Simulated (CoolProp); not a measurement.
A single-stage vapour-compression cycle with R1234ze(E): evaporating at 284.15 K (dew point), condensing at 305.15 K (bubble point), superheat 10 K, subcooling 8 K, compressor efficiency 0.65, no pressure losses. Each further row changes one setting.

Computed with CoolProp (reference Helmholtz-energy equation of state, Thol 2016).

```csv
case,cooling COP,pressure ratio,discharge temperature (K),refrigerating effect (kJ/kg),volumetric capacity (kJ/m³)
as stated,(withheld),1.92,320.8,168,2730
evaporating temperature 289.15 K,11.5,1.63,319.3,(withheld),(withheld)
condensing temperature 300.15 K,11.4,1.66,314.7,175,2840
subcooling 13 K,8.81,1.92,320.8,175,2840
superheat 20 K,8.53,1.92,331.0,(withheld),2760
compressor efficiency 0.55,7.16,1.92,(withheld),168,2730
```

Task: Complete the blanks.

Result: 
- as stated, cooling COP: 8.46
- evaporating temperature 289.15 K, refrigerating effect (kJ/kg): 172
- evaporating temperature 289.15 K, volumetric capacity (kJ/m³): 3270
- superheat 20 K, refrigerating effect (kJ/kg): 178
- compressor efficiency 0.55, discharge temperature (K): 324.4
